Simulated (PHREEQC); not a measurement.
Synthetic water in mg/L, 8.4 °C, pH 1.97, pe 10.4:

| constituent | mg/L |
|---|---|
| Na | 284 |
| K | 62 |
| Ca | 234 |
| Mg | 109 |
| Cl | 382 |
| S(6) as SO4 | 5240 |
| Ba | 11 |
| B | 0.129 |
| Pb | 4 |

Valence states are taken as typed.

Model: ion-association model, wateq4f.dat, run in PHREEQC.

The ionic strength comes out as 0.109 mol/kgw. What activity coefficients do HSO4-, CaHSO4+, Na+, H+, Ca+2 get?

HSO4- 0.77, CaHSO4+ 0.78, Na+ 0.78, H+ 0.83, Ca+2 0.39.

No solid was allowed to form. Saturation is exceeded, for instance for Barite, Anglesite; the values hold only as long as no solid forms. Away from 25 °C the constants follow the database's enthalpies or fits; those with neither stay at their 25 °C values.
